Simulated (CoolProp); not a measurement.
R1234yf at 282.07 K and 1.67 MPa is throttled through a valve to 0.329 MPa with no heat exchange. Each further row changes one setting.

Model: reference Helmholtz-energy equation of state, Lemmon 2022, in CoolProp.

```json
[
 {"case": "as stated", "temperature change (K)": "(withheld)", "final phase": "two-phase, vapour fraction 0.064", "final density (kg/m³)": "(withheld)"},
 {"case": "outlet pressure 0.0987 MPa", "temperature change (K)": "-39.0", "final phase": "(withheld)", "final density (kg/m³)": "(withheld)"},
 {"case": "outlet pressure 0.428 MPa", "temperature change (K)": "+0.2", "final phase": "(withheld)", "final density (kg/m³)": "(withheld)"}
]
```

Fill in the missing entries.


- as stated, temperature change (K): -7.7
- as stated, final density (kg/m³): 234
- outlet pressure 0.0987 MPa, final phase: two-phase, vapour fraction 0.275
- outlet pressure 0.0987 MPa, final density (kg/m³): 21.0
- outlet pressure 0.428 MPa, final phase: liquid
- outlet pressure 0.428 MPa, final density (kg/m³): 1150
